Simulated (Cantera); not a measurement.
Cantera with NASA thermochemical tables; ideal gases at 1 bar, condensed phases pure. Values are per mole of reaction as written; species without (g) are pure solids or liquids, kept so even where they would boil at 1 bar.

### Question
Between 448 and 1648 K, where is each reaction favourable under standard conditions?
- NF3(g) + Al(g) ⇌ AlN + 3 F(g)

### Answer
- NF3(g) + Al(g) ⇌ AlN + 3 F(g): ΔG° is -310 kJ at 448 K and -420 kJ at 1648 K; it stays negative (K > 1). ΔH° is -260 kJ and ΔS° 97 J/K at 1648 K.
